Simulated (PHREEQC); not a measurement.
Predominance of Mn at 25 °C: total Mn 0.0003 mol/kgw, in an inert sodium salt; pH is set by adding NaOH or an inert acid, and the ionic strength runs from 0.0025 to 0.14 mol/kgw over the map. No CO2 enters from the air. The second axis is pe, inside the stability field of water, with full redox equilibrium. Solids allowed: Pyrochroite, Pyrolusite, Manganite, Hausmannite, Bixbyite. Others were left out.  Each point names the form that holds most of the Mn.

Equilibrium calculation in PHREEQC: ion-association model, wateq4f.dat.

Task: Which form predominates at each of these points? (1) pH 12, pe -8 (Eh -0.47 V); (2) pH 11, pe 7 (Eh 0.41 V); (3) pH 13, pe -11 (Eh -0.65 V); (4) pH 10, pe 1 (Eh 0.06 V); (5) pH 7, pe 11 (Eh 0.65 V); (6) pH 10, pe 2 (Eh 0.12 V); (7) pH 3, pe -1 (Eh -0.06 V).

Result: (1) Pyrochroite (solid); (2) Pyrolusite (solid); (3) Pyrochroite (solid); (4) Hausmannite (solid); (5) Pyrolusite (solid); (6) Hausmannite (solid); (7) Mn+2.

Phases and species missing from the database can't appear, and slow reactions may keep a real system off this map.
